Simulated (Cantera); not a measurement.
Feed: 1 mol CHF3, 0.064 mol HCl, held at 0.130 bar.

These are equilibrium values from Cantera (NASA tables, ideal gas, pure condensed phases), not measurements of a reactor. Candidate condensed phases: C, C6H6, C7H8, C8H18; 118 gas species. Gases not in the tables: C2F6 and larger saturated fluorocarbons. Kinetics and transport are ignored. All values below are at 1002 °C.

Base state: HF 0.643, CF4 0.317, HCl 0.0364, CClF3 0.00130, Cl2 0.00112, Cl 0.000917 (mole fractions); condensed: C(graphite).

What changes in the equilibrium state with this change: CHF3 replaced by CCl4?


```csv
species,before,after
Cl2,0.00112,0.943
HCl,0.0364,0.0306
Cl,0.000917,0.0266
HF,0.643,0
CF4,0.317,0
CClF3,0.00130,0
CCl4,<1e-9,7.99e-5
"C(graphite), mol",0.501,1.000
```

What changes in the equilibrium state with this change: HCl from 0.064 to 0.026 mol?


```csv
species,before,after
HF,0.643,0.656
CF4,0.317,0.327
HCl,0.0364,0.0157
Cl2,0.00112,0.000202
Cl,0.000917,0.000389
CClF3,0.00130,0.000563
"C(graphite), mol",0.501,0.500
```
